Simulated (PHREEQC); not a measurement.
Part of a PHREEQC output (ion-association model, wateq4f.dat) (species under 1e-09 mol/kgw left out):

```
Initial solution 1.

-----------------------------Solution composition------------------------------

	Elements           Molality       Moles

	B                 2.096e-04   2.096e-04
	Ca                4.202e-03   4.202e-03
	Cl                2.751e-03   2.751e-03
	Cu(2)             4.607e-06   4.607e-06
	K                 1.054e-03   1.054e-03
	Mg                1.171e-03   1.171e-03
	Mn(2)             5.657e-06   5.657e-06
	Na                3.480e-03   3.480e-03
	S(6)              2.171e-02   2.171e-02
	Zn                8.128e-06   8.128e-06

----------------------------Description of solution----------------------------

                                       pH  =   1.820
                                       pe  =  10.500
                        Activity of water  =   0.999
                 Ionic strength (mol/kgw)  =   4.620e-02
                       Mass of water (kg)  =   1.000e+00
                 Total alkalinity (eq/kg)  =  -2.628e-02
                       Temperature (°C)  =  20.00
                  Electrical balance (eq)  =  -4.566e-03
 Percent error, 100*(Cat-|An|)/(Cat+|An|)  =  -7.25
                               Iterations  =   5
                                  Total H  = 1.110393e+02
                                  Total O  = 5.559367e+01

----------------------------Distribution of species----------------------------

                                               Log       Log       Log    mole V
   Species          Molality    Activity  Molality  Activity     Gamma  cm³/mol

   H+              1.764e-02   1.514e-02    -1.753    -1.820    -0.067      0.00
   H2O             5.551e+01   9.991e-01     1.744    -0.000     0.000     18.05
B             2.096e-04
   H3BO3           2.096e-04   2.118e-04    -3.679    -3.674     0.005     (0)
Ca            4.202e-03
   Ca+2            2.737e-03   1.328e-03    -2.563    -2.877    -0.314     (0)
   CaSO4           1.330e-03   1.344e-03    -2.876    -2.872     0.005     (0)
   CaHSO4+         1.358e-04   1.123e-04    -3.867    -3.950    -0.082     (0)
Cl            2.751e-03
   Cl-             2.751e-03   2.254e-03    -2.560    -2.647    -0.087     (0)
   MnCl+           2.169e-08   1.803e-08    -7.664    -7.744    -0.080     (0)
   ZnCl+           1.439e-08   1.184e-08    -7.842    -7.927    -0.085     (0)
   CuCl+           8.644e-09   7.111e-09    -8.063    -8.148    -0.085     (0)
Cu(2)         4.607e-06
   Cu+2            3.039e-06   1.503e-06    -5.517    -5.823    -0.306     (0)
   CuSO4           1.559e-06   1.576e-06    -5.807    -5.802     0.005     (0)
   CuCl+           8.644e-09   7.111e-09    -8.063    -8.148    -0.085     (0)
K             1.054e-03
   K+              1.020e-03   8.354e-04    -2.992    -3.078    -0.087     (0)
   KSO4-           3.424e-05   2.856e-05    -4.465    -4.544    -0.079     (0)
Mg            1.171e-03
   Mg+2            7.619e-04   3.782e-04    -3.118    -3.422    -0.304     (0)
   MgSO4           4.092e-04   4.136e-04    -3.388    -3.383     0.005     (0)
Mn(2)         5.657e-06
   Mn+2            3.968e-06   1.963e-06    -5.401    -5.707    -0.306     (0)
   MnSO4           1.667e-06   1.685e-06    -5.778    -5.773     0.005     (0)
   MnCl+           2.169e-08   1.803e-08    -7.664    -7.744    -0.080     (0)
Na            3.480e-03
   Na+             3.393e-03   2.813e-03    -2.469    -2.551    -0.081     (0)
   NaSO4-          8.704e-05   7.260e-05    -4.060    -4.139    -0.079     (0)
S(6)          2.171e-02
   SO4-2           1.120e-02   5.318e-03    -1.951    -2.274    -0.323     (0)
   HSO4-           8.505e-03   7.033e-03    -2.070    -2.153    -0.083     (0)
   CaSO4           1.330e-03   1.344e-03    -2.876    -2.872     0.005     (0)
   MgSO4           4.092e-04   4.136e-04    -3.388    -3.383     0.005     (0)
   CaHSO4+         1.358e-04   1.123e-04    -3.867    -3.950    -0.082     (0)
   NaSO4-          8.704e-05   7.260e-05    -4.060    -4.139    -0.079     (0)
   KSO4-           3.424e-05   2.856e-05    -4.465    -4.544    -0.079     (0)
   ZnSO4           2.896e-06   2.927e-06    -5.538    -5.534     0.005     (0)
   MnSO4           1.667e-06   1.685e-06    -5.778    -5.773     0.005     (0)
   CuSO4           1.559e-06   1.576e-06    -5.807    -5.802     0.005     (0)
   Zn(SO4)2-2      2.812e-07   1.316e-07    -6.551    -6.881    -0.330     (0)
Zn            8.128e-06
   Zn+2            4.936e-06   2.442e-06    -5.307    -5.612    -0.306     (0)
   ZnSO4           2.896e-06   2.927e-06    -5.538    -5.534     0.005     (0)
   Zn(SO4)2-2      2.812e-07   1.316e-07    -6.551    -6.881    -0.330     (0)
   ZnCl+           1.439e-08   1.184e-08    -7.842    -7.927    -0.085     (0)

------------------------------Saturation indices-------------------------------

  Phase               SI** log IAP   log K(293 K,   1 atm)

  Antlerite       -20.75    -12.46    8.29  Cu3(OH)4SO4
  Atacamite       -16.41     -8.83    7.57  Cu2(OH)3Cl
  Bianchite        -6.13     -7.89   -1.76  ZnSO4:6H2O
  Birnessite      -21.03     22.57   43.60  MnO2
  Brochantite     -29.99    -14.65   15.34  Cu4(OH)6SO4
  Brucite         -16.96      0.22   17.18  Mg(OH)2
  Chalcanthite     -5.44     -8.10   -2.66  CuSO4:5H2O
  Cu(OH)2         -11.01     -2.18    8.83  Cu(OH)2
  CuOCuSO4        -22.26    -10.28   11.97  CuO:CuSO4
  CuSO4           -11.33     -8.10    3.24  CuSO4
  Epsomite         -3.52     -5.70   -2.18  MgSO4:7H2O
  Goslarite        -5.89     -7.89   -2.00  ZnSO4:7H2O
  Gypsum           -0.57     -5.15   -4.58  CaSO4:2H2O
  H2(g)           -24.64    -27.77   -3.13  H2
  H2O(g)           -1.64     -0.00    1.64  H2O
  Halite           -6.77     -5.20    1.57  NaCl
  Hausmannite     -43.85     18.44   62.29  Mn3O4
  Langite         -31.93    -14.65   17.29  Cu4(OH)6SO4:H2O
  Manganite       -15.09     10.25   25.34  MnOOH
  Melanothallite  -15.00    -11.12    3.88  CuCl2
  Mirabilite       -6.03     -7.38   -1.35  Na2SO4:10H2O
  MnCl2:4H2O      -13.50    -11.00    2.49  MnCl2:4H2O
  MnSO4           -10.84     -7.98    2.86  MnSO4
  Nsutite         -19.99     22.57   42.56  MnO2
  O2(g)           -35.63    -38.49   -2.85  O2
  Portlandite     -22.43      0.76   23.19  Ca(OH)2
  Pyrochroite     -17.27     -2.07   15.20  Mn(OH)2
  Pyrolusite      -19.62     22.57   42.19  MnO2
  Tenorite         -9.99     -2.18    7.81  CuO
  Thenardite       -7.20     -7.38   -0.17  Na2SO4
  Zincite(c)      -13.39     -1.97   11.41  ZnO
  Zincosite       -11.14     -7.89    3.25  ZnSO4
  Zn(OH)2-a       -14.42     -1.97   12.45  Zn(OH)2
  Zn(OH)2-b       -13.72     -1.97   11.75  Zn(OH)2
  Zn(OH)2-c       -14.17     -1.97   12.20  Zn(OH)2
  Zn(OH)2-e       -13.47     -1.97   11.50  Zn(OH)2
  Zn(OH)2-g       -13.68     -1.97   11.71  Zn(OH)2
  Zn2(OH)2SO4     -17.36     -9.86    7.50  Zn2(OH)2SO4
  Zn2(OH)3Cl      -23.61     -8.41   15.20  Zn2(OH)3Cl
  Zn3O(SO4)2      -37.54    -17.75   19.80  ZnO:2ZnSO4
  Zn4(OH)6SO4     -42.21    -13.81   28.40  Zn4(OH)6SO4
  Zn5(OH)8Cl2     -57.30    -18.80   38.50  Zn5(OH)8Cl2
  ZnCl2           -18.15    -10.91    7.25  ZnCl2
  ZnMetal         -52.83    -26.61   26.22  Zn
  ZnO(a)          -13.28     -1.97   11.31  ZnO
  ZnSO4:H2O        -7.45     -7.89   -0.44  ZnSO4:H2O

**For a gas, SI = log10(fugacity). Fugacity = pressure * phi / 1 atm.
  For ideal gases, phi = 1.
```

### Question
What share of the S does its main species hold, and what mean charge does dissolved S carry?

### Answer
SO4-2 holds 52 % of the S; over all its species the charge per S is -1.42.

No solid was allowed to form. Rows of some solids may be left out of the saturation table.
